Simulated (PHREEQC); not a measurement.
Model water analysis in mg/kgw, 20 °C, pH 6.72, pe 9.5: Na 2130; K 261; Ca 393; Mg 14.9; Cl 4270; S(6) as SO4 78.3; Alkalinity as HCO3 0.0616; Ba 2.75; Br 1.12.

Cl is adjusted to close the charge balance.
Valence states are taken as typed.

Computed with PHREEQC (ion-association model, phreeqc.dat).

Task: The ionic strength comes out as 0.131 mol/kgw. What activity coefficients do Ba+2, Cl-, KSO4-, Na+, Br- get?

Result: Ba+2 0.33, Cl- 0.75, KSO4- 0.77, Na+ 0.77, Br- 0.73.

This is a speciation only: nothing precipitates in the calculation. Examples of supersaturated solids here: Barite. Others may be too. Complexes and solids missing from the database can't appear.
